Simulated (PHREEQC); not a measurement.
Part of a PHREEQC output (ion-association model, wateq4f.dat) (species under 1e-09 mol/kgw left out):

```
Initial solution 1.

-----------------------------Solution composition------------------------------

	Elements           Molality       Moles

	Cl                6.200e-03   6.200e-03
	Mn(2)             5.100e-03   5.100e-03
	Ni                3.100e-03   3.100e-03
	S(6)              5.100e-03   5.100e-03

----------------------------Description of solution----------------------------

                                       pH  =   6.324      Charge balance
                                       pe  =   4.000
                        Activity of water  =   1.000
                 Ionic strength (mol/kgw)  =   2.384e-02
                       Mass of water (kg)  =   1.000e+00
                 Total alkalinity (eq/kg)  =   6.502e-16
                       Temperature (°C)  =  25.00
                  Electrical balance (eq)  =   2.401e-13
 Percent error, 100*(Cat-|An|)/(Cat+|An|)  =   0.00
                               Iterations  =   4
                                  Total H  = 1.110124e+02
                                  Total O  = 5.552662e+01

----------------------------Distribution of species----------------------------

                                               Log       Log       Log    mole V
   Species          Molality    Activity  Molality  Activity     Gamma  cm³/mol

   H+              5.365e-07   4.737e-07    -6.270    -6.324    -0.054      0.00
   OH-             2.464e-08   2.113e-08    -7.608    -7.675    -0.067     (0)
   H2O             5.551e+01   9.997e-01     1.744    -0.000     0.000     18.07
Cl            6.200e-03
   Cl-             6.119e-03   5.250e-03    -2.213    -2.280    -0.067     (0)
   MnCl+           5.911e-05   5.115e-05    -4.228    -4.291    -0.063     (0)
   NiCl+           2.130e-05   1.836e-05    -4.672    -4.736    -0.065     (0)
   NiCl2           3.479e-07   3.499e-07    -6.458    -6.456     0.002     (0)
   MnCl2           1.166e-07   1.172e-07    -6.933    -6.931     0.002     (0)
Mn(2)         5.100e-03
   Mn+2            4.171e-03   2.392e-03    -2.380    -2.621    -0.241     (0)
   MnSO4           8.697e-04   8.745e-04    -3.061    -3.058     0.002     (0)
   MnCl+           5.911e-05   5.115e-05    -4.228    -4.291    -0.063     (0)
   MnOH+           1.499e-07   1.297e-07    -6.824    -6.887    -0.063     (0)
   MnCl2           1.166e-07   1.172e-07    -6.933    -6.931     0.002     (0)
Ni            3.100e-03
   Ni+2            2.523e-03   1.392e-03    -2.598    -2.856    -0.258     (0)
   NiSO4           5.550e-04   5.580e-04    -3.256    -3.253     0.002     (0)
   NiCl+           2.130e-05   1.836e-05    -4.672    -4.736    -0.065     (0)
   NiOH+           4.705e-07   4.055e-07    -6.327    -6.392    -0.065     (0)
   NiCl2           3.479e-07   3.499e-07    -6.458    -6.456     0.002     (0)
   Ni(SO4)2-2      1.117e-07   6.162e-08    -6.952    -7.210    -0.258     (0)
S(6)          5.100e-03
   SO4-2           3.675e-03   2.056e-03    -2.435    -2.687    -0.252     (0)
   MnSO4           8.697e-04   8.745e-04    -3.061    -3.058     0.002     (0)
   NiSO4           5.550e-04   5.580e-04    -3.256    -3.253     0.002     (0)
   Ni(SO4)2-2      1.117e-07   6.162e-08    -6.952    -7.210    -0.258     (0)
   HSO4-           1.098e-07   9.470e-08    -6.960    -7.024    -0.064     (0)

------------------------------Saturation indices-------------------------------

  Phase               SI** log IAP   log K(298 K,   1 atm)

  Birnessite      -12.92     30.68   43.60  MnO2
  Bunsenite        -2.66      9.79   12.45  NiO
  H2(g)           -20.65    -23.80   -3.15  H2
  H2O(g)           -1.51     -0.00    1.51  H2O
  Hausmannite     -10.30     50.73   61.03  Mn3O4
  Manganite        -4.99     20.35   25.34  MnOOH
  MnCl2:4H2O       -9.89     -7.18    2.71  MnCl2:4H2O
  MnSO4            -7.98     -5.31    2.67  MnSO4
  Morenosite       -3.18     -5.54   -2.36  NiSO4:7H2O
  Ni(OH)2          -1.01      9.79   10.80  Ni(OH)2
  Ni4(OH)6SO4      -8.17     23.83   32.00  Ni4(OH)6SO4
  Nsutite         -11.89     30.68   42.56  MnO2
  O2(g)           -41.89    -44.78   -2.89  O2
  Pyrochroite      -5.17     10.03   15.20  Mn(OH)2
  Pyrolusite      -10.70     30.68   41.38  MnO2
  Retgersite       -3.50     -5.54   -2.04  NiSO4:6H2O

**For a gas, SI = log10(fugacity). Fugacity = pressure * phi / 1 atm.
  For ideal gases, phi = 1.
```

Question: What share of the Ni does its main species hold, and what mean charge does dissolved Ni carry?

Answer: Ni+2 holds 81 % of the Ni; over all its species the charge per Ni is 1.63.

No solid was allowed to form. Rows of some solids may be left out of the saturation table. The pe isn't typed and stays at its default of 4, so the indices of metals, sulfur and redox gases mean little.
